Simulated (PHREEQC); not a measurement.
PHREEQC input (ion-association model, wateq4f.dat):

```
SOLUTION 1
  temp 25
  units mmol/kgw
  pH 7 charge
  F 29.2
  Na 22
END
```

Output (species under 1e-10 mol/kgw left out):

```
Initial solution 1.

-----------------------------Solution composition------------------------------

	Elements           Molality       Moles

	F                 2.920e-02   2.920e-02
	Na                2.200e-02   2.200e-02

----------------------------Description of solution----------------------------

                                       pH  =   3.648      Charge balance
                                       pe  =   4.000
                        Activity of water  =   0.999
                 Ionic strength (mol/kgw)  =   2.205e-02
                       Mass of water (kg)  =   1.000e+00
                 Total alkalinity (eq/kg)  =  -7.200e-03
                       Temperature (°C)  =  25.00
                  Electrical balance (eq)  =  -1.854e-14
 Percent error, 100*(Cat-|An|)/(Cat+|An|)  =  -0.00
                               Iterations  =   8
                                  Total H  = 1.110196e+02
                                  Total O  = 5.550622e+01

----------------------------Distribution of species----------------------------

                                               Log       Log       Log    mole V
   Species          Molality    Activity  Molality  Activity     Gamma  cm³/mol

   H+              2.538e-04   2.249e-04    -3.595    -3.648    -0.053      0.00
   H2O             5.551e+01   9.991e-01     1.744    -0.000     0.000     18.07
F             2.920e-02
   F-              2.154e-02   1.856e-02    -1.667    -1.732    -0.065     (0)
   HF              6.226e-03   6.258e-03    -2.206    -2.204     0.002     (0)
   HF2-            5.171e-04   4.455e-04    -3.286    -3.351    -0.065     (0)
   NaF             2.009e-04   2.019e-04    -3.697    -3.695     0.002     (0)
   H2F2            1.015e-04   1.020e-04    -3.993    -3.991     0.002     (0)
Na            2.200e-02
   Na+             2.180e-02   1.891e-02    -1.662    -1.723    -0.062     (0)
   NaF             2.009e-04   2.019e-04    -3.697    -3.695     0.002     (0)

------------------------------Saturation indices-------------------------------

  Phase               SI** log IAP   log K(298 K,   1 atm)

  H2(g)           -15.30    -18.45   -3.15  H2
  H2O(g)           -1.51     -0.00    1.51  H2O
  O2(g)           -52.60    -55.49   -2.89  O2

**For a gas, SI = log10(fugacity). Fugacity = pressure * phi / 1 atm.
  For ideal gases, phi = 1.
```

No solid was allowed to form. Rows of some solids may be left out of the saturation table. The pe isn't typed and stays at its default of 4, so the indices of metals, sulfur and redox gases mean little.
